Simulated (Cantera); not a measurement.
A freely propagating, adiabatic, planar premixed flame of C2H4 : O2 : N2 = 1 : 2.5 : 9.4 (molar parts), equivalence ratio 1.2, unburnt at 300 K and 2.66 atm; mixture-averaged transport, grid criteria slope 0.08 and curve 0.16, no radiation.

Cantera simulation using GRI-Mech 3.0 (53 species, 325 reactions); the numbers are that mechanism's predictions, not measurements. GRI-Mech 3.0 was tuned for natural gas; its chemistry of ethylene as a main component is partial and can be far from experiment. Burning velocities carry a grid error of a few per cent, more on coarse grids.

Question: How do the results move with these cheaper or finer settings: unity-Lewis-number transport; multicomponent transport; multicomponent+Soret transport; grid criteria slope 0.5, curve 1; grid criteria slope 0.25, curve 0.5; grid criteria slope 0.03, curve 0.06?

Answer: 
| setting | laminar burning velocity | thermal thickness | peak x(H2) | peak x(HO2) | grid points |
|---|---|---|---|---|---|
| as above | 79.1 cm/s | 0.0949 mm | 0.0254 | 0.000986 | 152 |
| unity-Lewis-number transport | 56.3 cm/s | 0.113 mm | 0.0239 | 0.000746 | 133 |
| multicomponent transport | 79.1 cm/s | 0.0962 mm | 0.0255 | 0.000986 | 152 |
| multicomponent+Soret transport | 78.3 cm/s | 0.0959 mm | 0.0245 | 0.00101 | 152 |
| grid criteria slope 0.5, curve 1 | 83.7 cm/s | 0.111 mm | 0.0262 | 0.000947 | 38 |
| grid criteria slope 0.25, curve 0.5 | 80.5 cm/s | 0.0996 mm | 0.0257 | 0.000980 | 64 |
| grid criteria slope 0.03, curve 0.06 | 78.6 cm/s | 0.0935 mm | 0.0250 | 0.000988 | 365 |
The base run took very roughly 5 core-seconds.
Unity Lewis numbers drop preferential diffusion, which matters most where H2 and H carry the flame; Soret adds thermal diffusion.
